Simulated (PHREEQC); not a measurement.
Part of a PHREEQC output (ion-association model, phreeqc.dat) (species under 1e-09 mol/kgw left out):

```
Initial solution 1.

-----------------------------Solution composition------------------------------

	Elements           Molality       Moles

	C(4)              7.950e-02   7.950e-02
	K                 1.500e-01   1.500e-01

----------------------------Description of solution----------------------------

                                       pH  =  10.845      Charge balance
                                       pe  =   4.000
    Specific Conductance (µS/cm,  20°C)  = 13530
                        Density (g/cm³)  =   1.00749
                               Volume (L)  =   1.00314
                        Activity of water  =   0.996
                 Ionic strength (mol/kgw)  =   2.198e-01
                       Mass of water (kg)  =   1.000e+00
                 Total alkalinity (eq/kg)  =   1.500e-01
                       Total CO2 (mol/kg)  =   7.950e-02
                       Temperature (°C)  =  20.00
                  Electrical balance (eq)  =  -3.142e-11
 Percent error, 100*(Cat-|An|)/(Cat+|An|)  =  -0.00
                               Iterations  =   8
                                  Total H  = 1.110228e+02
                                  Total O  = 5.574540e+01

----------------------------Distribution of species----------------------------

                                               Log       Log       Log    mole V
   Species          Molality    Activity  Molality  Activity     Gamma  cm³/mol

   OH-             6.804e-04   4.771e-04    -3.167    -3.321    -0.154     -3.70
   H2O             5.551e+01   9.961e-01     1.744    -0.002     0.000     18.05
C(4)          7.950e-02
   CO3-2           6.982e-02   2.116e-02    -1.156    -1.674    -0.518     -4.00
   HCO3-           9.680e-03   7.182e-03    -2.014    -2.144    -0.130     25.21
   CO2             2.360e-07   2.483e-07    -6.627    -6.605     0.022     34.19
K             1.500e-01
   K+              1.500e-01   1.060e-01    -0.824    -0.975    -0.151      9.18

------------------------------Saturation indices-------------------------------

  Phase               SI** log IAP   log K(293 K,   1 atm)

  CO2(g)           -5.20     -6.61   -1.41  CO2
  H2(g)           -29.73    -32.82   -3.09  H2
  H2O(g)           -1.64     -0.00    1.63  H2O
  O2(g)           -25.53    -28.39   -2.85  O2

**For a gas, SI = log10(fugacity). Fugacity = pressure * phi / 1 atm.
  For ideal gases, phi = 1.
```

Q: What share of the C does its main species hold, and what mean charge does dissolved C carry?

A: CO3-2 holds 88 % of the C; over all its species the charge per C is -1.88.

Precipitation was switched off in this run. Rows of some solids may be left out of the saturation table. The pe isn't typed and stays at its default of 4, so the indices of metals, sulfur and redox gases mean little.
